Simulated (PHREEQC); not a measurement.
Part of a PHREEQC output (ion-association model, wateq4f.dat) (species under 1e-09 mol/kgw left out):

```
Initial solution 1.

-----------------------------Solution composition------------------------------

	Elements           Molality       Moles

	Cl                6.300e-02   6.300e-02
	Li                5.000e-02   5.000e-02
	N(-3)             1.300e-02   1.300e-02
	Na                1.300e-03   1.300e-03

----------------------------Description of solution----------------------------

                                       pH  =   8.537      Charge balance
                                       pe  =   4.000
                        Activity of water  =   0.998
                 Ionic strength (mol/kgw)  =   6.300e-02
                       Mass of water (kg)  =   1.000e+00
                 Total alkalinity (eq/kg)  =   1.300e-03
                       Temperature (°C)  =  20.00
                  Electrical balance (eq)  =  -7.592e-18
 Percent error, 100*(Cat-|An|)/(Cat+|An|)  =  -0.00
                               Iterations  =   8
                                  Total H  = 1.110631e+02
                                  Total O  = 5.550622e+01

----------------------------Distribution of species----------------------------

                                               Log       Log       Log    mole V
   Species          Molality    Activity  Molality  Activity     Gamma  cm³/mol

   OH-             2.927e-06   2.332e-06    -5.534    -5.632    -0.099     (0)
   H+              3.436e-09   2.905e-09    -8.464    -8.537    -0.073      0.00
   H2O             5.551e+01   9.978e-01     1.744    -0.001     0.000     18.05
Cl            6.300e-02
   Cl-             6.300e-02   5.032e-02    -1.201    -1.298    -0.098     (0)
Li            5.000e-02
   Li+             5.000e-02   4.111e-02    -1.301    -1.386    -0.085     (0)
N(-3)         1.300e-02
   NH4+            1.170e-02   9.471e-03    -1.932    -2.024    -0.092     (0)
   NH3             1.297e-03   1.297e-03    -2.887    -2.887     0.000     (0)
Na            1.300e-03
   Na+             1.300e-03   1.055e-03    -2.886    -2.977    -0.091     (0)

------------------------------Saturation indices-------------------------------

  Phase               SI** log IAP   log K(293 K,   1 atm)

  H2(g)           -25.07    -28.20   -3.13  H2
  H2O(g)           -1.64     -0.00    1.64  H2O
  Halite           -5.85     -4.28    1.57  NaCl
  NH3(g)           -4.76     -2.89    1.87  NH3
  O2(g)           -34.77    -37.62   -2.85  O2

**For a gas, SI = log10(fugacity). Fugacity = pressure * phi / 1 atm.
  For ideal gases, phi = 1.
```

Problem. What share of the N does its main species hold, and what mean charge does dissolved N carry?

Solution. NH4+ holds 90 % of the N; over all its species the charge per N is 0.90.

Precipitation was switched off in this run. Rows of some solids may be left out of the saturation table. The pe isn't typed and stays at its default of 4, so the indices of metals, sulfur and redox gases mean little.
